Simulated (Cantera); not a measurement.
## Premixed flame

A freely propagating, adiabatic, planar premixed flame of CH4 : O2 : N2 = 1 : 1.43 : 6.57 (molar parts), equivalence ratio 1.4, unburnt at 575 K and 218 Torr; mixture-averaged transport, grid criteria slope 0.08 and curve 0.16, no radiation.

Computed with Cantera and GRI-Mech 3.0 (53 species, 325 reactions). Burning velocities carry a grid error of a few per cent, more on coarse grids.

```tsv
z (mm)	T (K)	u (m/s)	x CH4	x O2	x C2H4	x NO	x CH2O	x H2O2
-5.12	575	0.658	0.111	0.158	7.33e-8	<1e-8	1.52e-7	<1e-8
-3.42	580	0.667	0.110	0.157	1.69e-6	1.57e-8	3.37e-6	1.11e-7
-2.56	599	0.693	0.108	0.155	1.12e-5	8.44e-8	2.08e-5	5.13e-7
-1.71	700	0.820	0.0989	0.147	0.000103	6.43e-7	0.000151	2.05e-6
-0.854	1100	1.32	0.0662	0.110	0.000779	4.11e-6	0.000696	4.39e-6
-0.427	1441	1.75	0.0362	0.0721	0.00142	8.36e-6	0.000846	2.67e-6
0	1741	2.13	0.0103	0.0322	0.000897	1.56e-5	0.000449	6.32e-7
0.427	1885	2.31	0.00150	0.0103	0.000123	2.68e-5	0.000121	1.05e-7
0.854	1927	2.36	0.000175	0.00295	5.86e-6	3.90e-5	2.15e-5	2.37e-8
1.71	1943	2.37	3.91e-6	0.000442	<1e-8	5.57e-5	7.29e-7	1.37e-8
3.42	1951	2.38	2.83e-8	0.000213	<1e-8	7.01e-5	<1e-8	1.15e-8
6.83	1960	2.39	<1e-8	0.000163	<1e-8	7.75e-5	<1e-8	<1e-8
13.7	1971	2.40	<1e-8	0.000107	<1e-8	8.00e-5	<1e-8	<1e-8
```
x: mole fraction of selected species; z is measured from the peak of heat release.

```
Quantity                      Value
------------------------  ---------
laminar burning velocity  65.6 cm/s
thermal thickness           1.71 mm
peak x(C2H4)                0.00145
peak x(CH2O)               0.000863
peak x(H2O2)                4.42e-6
grid points                     140
```
